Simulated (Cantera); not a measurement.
Cantera run, input and output.

```python
import numpy as np
import cantera as ct

gas = ct.Solution("gri30.yaml")


def delay(T, t_max=10):
    gas.TPX = T, 1000000, {'C2H4': 1, 'O2': 3.57, 'N2': 23.6}
    reactor = ct.IdealGasReactor(gas, clone=False)
    net = ct.ReactorNet([reactor])
    net.rtol, net.atol = 1e-8, 1e-16
    while net.time < t_max:
        t_old, T_old = net.time, reactor.T
        net.step()
        if reactor.T > T + 400:  # ignition: a rise of 400 K
            return t_old + (T + 400 - T_old) / (reactor.T - T_old) * (net.time - t_old)
    return np.nan


taus = []
for T in [1075, 1150, 1225, 1300, 1375, 1450, 1525, 1600, 1675]:
    taus.append(delay(T))
    print(f"T0 = {T:6g} K   tau = {taus[-1]:.4e} s")
```

Result:

```
T0 =   1075 K   tau = 2.9165e-02 s
T0 =   1150 K   tau = 4.5053e-03 s
T0 =   1225 K   tau = 6.6036e-04 s
T0 =   1300 K   tau = 1.1879e-04 s
T0 =   1375 K   tau = 2.7032e-05 s
T0 =   1450 K   tau = 1.0924e-05 s
T0 =   1525 K   tau = 6.2911e-06 s
T0 =   1600 K   tau = 4.2228e-06 s
T0 =   1675 K   tau = 3.0784e-06 s
```

Computed with Cantera and GRI-Mech 3.0 (53 species, 325 reactions). GRI-Mech 3.0 was tuned for natural gas; its chemistry of ethylene as a main component is partial and can be far from experiment.
